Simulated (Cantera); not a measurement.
Predominance diagram of Sr at 1350 K against the partial pressures of O2 and F2 (log10, bar). Cantera with NASA thermochemical tables; ideal gases at 1 bar, condensed phases pure. Candidates: Sr(l), SrF2(s), SrO(s). Only these pure phases compete in this equilibrium. Not in the tables: the peroxide, oxide halides.

Which phase is stable at these pairs, and which metal-bearing vapour leads over it? (-2.2, 0); (-17, -26); (-9.6, -12); (-9.6, -14); (-9.6, -16); (-16.3, -8); (-8.9, -8)


```json
[
 {"log p(O2)": "-2.2", "log p(F2)": "0", "phase": "SrF2(s)", "chief vapour": "SrF2", "log p (bar)": "-7.3"},
 {"log p(O2)": "-17", "log p(F2)": "-26", "phase": "SrF2(s)", "chief vapour": "SrF2", "log p (bar)": "-7.3"},
 {"log p(O2)": "-9.6", "log p(F2)": "-12", "phase": "SrF2(s)", "chief vapour": "SrF2", "log p (bar)": "-7.3"},
 {"log p(O2)": "-9.6", "log p(F2)": "-14", "phase": "SrF2(s)", "chief vapour": "SrF2", "log p (bar)": "-7.3"},
 {"log p(O2)": "-9.6", "log p(F2)": "-16", "phase": "SrF2(s)", "chief vapour": "SrF2", "log p (bar)": "-7.3"},
 {"log p(O2)": "-16.3", "log p(F2)": "-8", "phase": "SrF2(s)", "chief vapour": "SrF2", "log p (bar)": "-7.3"},
 {"log p(O2)": "-8.9", "log p(F2)": "-8", "phase": "SrF2(s)", "chief vapour": "SrF2", "log p (bar)": "-7.3"}
]
```
